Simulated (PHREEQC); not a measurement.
Part of a PHREEQC output (ion-association model, phreeqc.dat) (species under 1e-09 mol/kgw left out):

```
Initial solution 1.

-----------------------------Solution composition------------------------------

	Elements           Molality       Moles

	Ba                1.808e-06   1.808e-06
	Ca                8.118e-04   8.118e-04
	Cl                7.935e-04   7.935e-04
	Cu(2)             8.838e-05   8.838e-05
	K                 8.935e-06   8.935e-06
	Mg                1.186e-03   1.186e-03
	Na                3.526e-03   3.526e-03  Charge balance
	S(6)              9.660e-03   9.660e-03
	Zn                1.685e-04   1.685e-04

----------------------------Description of solution----------------------------

                                       pH  =   2.210
                                       pe  =  12.400
    Specific Conductance (µS/cm,  74°C)  = 7614
                        Density (g/cm³)  =   0.97628
                               Volume (L)  =   1.02545
                        Activity of water  =   1.000
                 Ionic strength (mol/kgw)  =   1.859e-02
                       Mass of water (kg)  =   1.000e+00
                 Total alkalinity (eq/kg)  =  -1.207e-02
                       Temperature (°C)  =  74.00
                  Electrical balance (eq)  =   4.522e-13
 Percent error, 100*(Cat-|An|)/(Cat+|An|)  =   0.00
                               Iterations  =   8
                                  Total H  = 1.110245e+02
                                  Total O  = 5.554486e+01

----------------------------Distribution of species----------------------------

                                               Log       Log       Log    mole V
   Species          Molality    Activity  Molality  Activity     Gamma  cm³/mol

   H+              6.987e-03   6.166e-03    -2.156    -2.210    -0.054      0.00
   H2O             5.551e+01   9.996e-01     1.744    -0.000     0.000     18.47
Ba            1.808e-06
   Ba+2            1.143e-06   6.330e-07    -5.942    -6.199    -0.257    -10.94
   BaSO4           6.648e-07   6.676e-07    -6.177    -6.175     0.002     (0)
Ca            8.118e-04
   Ca+2            6.131e-04   3.474e-04    -3.212    -3.459    -0.247    -18.24
   CaSO4           1.775e-04   1.783e-04    -3.751    -3.749     0.002      8.58
   CaHSO4+         2.113e-05   1.821e-05    -4.675    -4.740    -0.064     (0)
Cl            7.935e-04
   Cl-             7.919e-04   6.811e-04    -3.101    -3.167    -0.065     17.77
   ZnCl+           9.228e-07   7.948e-07    -6.035    -6.100    -0.065     14.29
   CuCl+           6.339e-07   5.460e-07    -6.198    -6.263    -0.065     -6.64
Cu(2)         8.838e-05
   Cu+2            6.604e-05   3.794e-05    -4.180    -4.421    -0.241    -27.58
   CuSO4           2.170e-05   2.180e-05    -4.663    -4.662     0.002     16.67
   CuCl+           6.339e-07   5.460e-07    -6.198    -6.263    -0.065     -6.64
K             8.935e-06
   K+              8.671e-06   7.450e-06    -5.062    -5.128    -0.066     10.01
   KSO4-           2.645e-07   2.296e-07    -6.578    -6.639    -0.062     34.17
Mg            1.186e-03
   Mg+2            6.471e-04   3.711e-04    -3.189    -3.431    -0.241    -23.35
   MgSO4           5.388e-04   5.412e-04    -3.269    -3.267     0.002      6.92
Na            3.526e-03
   Na+             3.478e-03   3.008e-03    -2.459    -2.522    -0.063      0.14
   NaSO4-          4.772e-05   4.142e-05    -4.321    -4.383    -0.062     10.89
S(6)          9.660e-03
   HSO4-           5.058e-03   4.361e-03    -2.296    -2.360    -0.064     41.50
   SO4-2           3.746e-03   2.104e-03    -2.426    -2.677    -0.251     16.02
   MgSO4           5.388e-04   5.412e-04    -3.269    -3.267     0.002      6.92
   CaSO4           1.775e-04   1.783e-04    -3.751    -3.749     0.002      8.58
   NaSO4-          4.772e-05   4.142e-05    -4.321    -4.383    -0.062     10.89
   ZnSO4           4.603e-05   4.623e-05    -4.337    -4.335     0.002     17.10
   CuSO4           2.170e-05   2.180e-05    -4.663    -4.662     0.002     16.67
   CaHSO4+         2.113e-05   1.821e-05    -4.675    -4.740    -0.064     (0)
   Zn(SO4)2-2      1.035e-06   5.719e-07    -5.985    -6.243    -0.258     11.70
   BaSO4           6.648e-07   6.676e-07    -6.177    -6.175     0.002     (0)
   KSO4-           2.645e-07   2.296e-07    -6.578    -6.639    -0.062     34.17
Zn            1.685e-04
   Zn+2            1.205e-04   6.778e-05    -3.919    -4.169    -0.250    -27.84
   ZnSO4           4.603e-05   4.623e-05    -4.337    -4.335     0.002     17.10
   Zn(SO4)2-2      1.035e-06   5.719e-07    -5.985    -6.243    -0.258     11.70
   ZnCl+           9.228e-07   7.948e-07    -6.035    -6.100    -0.065     14.29

------------------------------Saturation indices-------------------------------

  Phase               SI** log IAP   log K(347 K,   1 atm)

  Barite            0.65     -8.88   -9.52  BaSO4
  Gypsum           -1.42     -6.14   -4.71  CaSO4:2H2O
  H2(g)           -29.42    -32.55   -3.13  H2
  H2O(g)           -0.44     -0.00    0.44  H2O
  Halite           -7.29     -5.69    1.60  NaCl
  O2(g)           -10.60    -13.69   -3.10  O2
  Sylvite          -9.40     -8.29    1.11  KCl
  Zn(OH)2(e)      -11.25      0.25   11.50  Zn(OH)2

**For a gas, SI = log10(fugacity). Fugacity = pressure * phi / 1 atm.
  For ideal gases, phi = 1.
```

Q: What share of the Zn does its main species hold, and what mean charge does dissolved Zn carry?

A: Zn+2 holds 72 % of the Zn; over all its species the charge per Zn is 1.42.

No solid was allowed to form. The solution is supersaturated, for example in Barite, so a real one may precipitate; this is no full list. At this temperature some constants are extrapolated from 25 °C, and those without enthalpy data are left unchanged. Rows of some solids may be left out of the saturation table. Solids whose constants lack an enthalpy keep their 25 °C log K in the table.
